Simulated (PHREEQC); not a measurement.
Predominance of Fe at 25 °C: total Fe 2e-07 mol/kgw, in an inert sodium salt; pH is set by adding NaOH or an inert acid, and the ionic strength runs from 0.010 to 0.46 mol/kgw over the map. No CO2 enters from the air. The second axis is log10 of total S(6) in mol/kgw; Fe is present as Fe(3), under 0.21 atm of O2. The run lets Goethite, Jarosite-Na precipitate or redissolve, and no other solid.  Each point names the form that holds most of the Fe.

Model: ion-association model, wateq4f.dat, run in PHREEQC.

```
log total S(6) | pH from 2 to 12 in steps of 0.62
  -0.9 | b  b  a  a  a  a  a  a  a  a  a  a  a  a  a  a  a
 -1.32 | b  b  a  a  a  a  a  a  a  a  a  a  a  a  a  a  a
 -1.73 | b  b  a  a  a  a  a  a  a  a  a  a  a  a  a  a  a
 -2.15 | b  a  a  a  a  a  a  a  a  a  a  a  a  a  a  a  a
 -2.57 | b  a  a  a  a  a  a  a  a  a  a  a  a  a  a  a  a
 -2.98 | b  a  a  a  a  a  a  a  a  a  a  a  a  a  a  a  a
  -3.4 | c  a  a  a  a  a  a  a  a  a  a  a  a  a  a  a  a
 -3.82 | c  a  a  a  a  a  a  a  a  a  a  a  a  a  a  a  a
 -4.23 | c  a  a  a  a  a  a  a  a  a  a  a  a  a  a  a  a
 -4.65 | c  a  a  a  a  a  a  a  a  a  a  a  a  a  a  a  a
 -5.07 | c  a  a  a  a  a  a  a  a  a  a  a  a  a  a  a  a
 -5.48 | c  a  a  a  a  a  a  a  a  a  a  a  a  a  a  a  a
  -5.9 | c  a  a  a  a  a  a  a  a  a  a  a  a  a  a  a  a
```

Key: a = Goethite (solid), b = FeSO4+, c = Fe+3.

Phases and species missing from the database can't appear, and slow reactions may keep a real system off this map.
